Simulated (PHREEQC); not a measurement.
PHREEQC input (Pitzer model, pitzer.dat):

```
SOLUTION 1
  temp 25
  units mol/kgw
  pH 7 charge
  Cl 11.46
  Fe 0.88
  Na 4.2
END
```

Output (species under 1e-10 mol/kgw left out):

```
Initial solution 1.

-----------------------------Solution composition------------------------------

	Elements           Molality       Moles

	Cl                1.146e+01   1.146e+01
	Fe                8.800e-01   8.800e-01
	Na                4.200e+00   4.200e+00

----------------------------Description of solution----------------------------

                                       pH  =  -3.037      Charge balance
                                       pe  =   4.000
    Specific Conductance (µS/cm,  25°C)  = 571145
                        Density (g/cm³)  =   1.25678
                               Volume (L)  =   1.23931
                        Activity of water  =   0.388
                 Ionic strength (mol/kgw)  =   1.234e+01
                       Mass of water (kg)  =   1.000e+00
                 Total alkalinity (eq/kg)  =  -5.500e+00
                       Temperature (°C)  =  25.00
                  Electrical balance (eq)  =  -1.109e-15
 Percent error, 100*(Cat-|An|)/(Cat+|An|)  =  -0.00
                               Iterations  =  23
                         Gamma iterations  =   8
                      Osmotic coefficient  =   2.38606
                         Density of water  =   0.99704
                                  Total H  = 1.165124e+02
                                  Total O  = 5.550622e+01

----------------------------Distribution of species----------------------------

                                                    MacInnes  MacInnes
                                MacInnes       Log       Log       Log    mole V
   Species          Molality    Activity  Molality  Activity     Gamma  cm³/mol

   H+              5.500e+00   1.000e+03     0.740     3.037     2.296      0.00
   H2O             5.551e+01   3.877e-01     1.744    -0.411     0.000     18.07
Cl            1.146e+01
   Cl-             1.146e+01   9.155e+00     1.059     0.962    -0.098     20.82
Fe            8.800e-01
   Fe+2            8.800e-01   4.156e+02    -0.056     2.619     2.674    -14.11
Na            4.200e+00
   Na+             4.200e+00   8.894e+01     0.623     1.949     1.326      2.42

------------------------------Saturation indices-------------------------------

  Phase               SI** log IAP   log K(298 K,   1 atm)

  H2O(g)           -1.91     -0.41    1.50  H2O
  Halite            1.33      2.91    1.58  NaCl

**For a gas, SI = log10(fugacity). Fugacity = pressure * phi / 1 atm.
  For ideal gases, phi = 1.
```

No solid was allowed to form. Saturation is exceeded, for instance for Halite; the values hold only as long as no solid forms. Species that the database lacks are ignored. In brines, pH and single-ion activities rest on the MacInnes convention. Rows of some solids may be left out of the saturation table. The pe isn't typed and stays at its default of 4, so the indices of metals, sulfur and redox gases mean little.
